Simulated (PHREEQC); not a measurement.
A made-up water analysis in mmol/kgw, 25 °C, pH 2.43, pe 9.6: Na 4.92; K 1.47; Ca 1.49; Mg 3.26; Cl 6.27; S(6) 8.62; Br 0.0112; Zn 0.0363; Ba 0.017; Cd 0.069; O(0) (counted as O atoms) 0.00923; Pb 0.0124.

Valence states are taken as typed.

All values are PHREEQC results (ion-association model, phreeqc.dat), not measurements.

Task: The ionic strength comes out as 0.0279 mol/kgw. What activity coefficients do H+, Cd+2, Pb+2, Cd(SO4)2-2, SO4-2 get?

Result: H+ 0.88, Cd+2 0.53, Pb+2 0.53, Cd(SO4)2-2 0.53, SO4-2 0.54.

This is a speciation only: nothing precipitates in the calculation. Examples of supersaturated solids here: Barite. Others may be too.
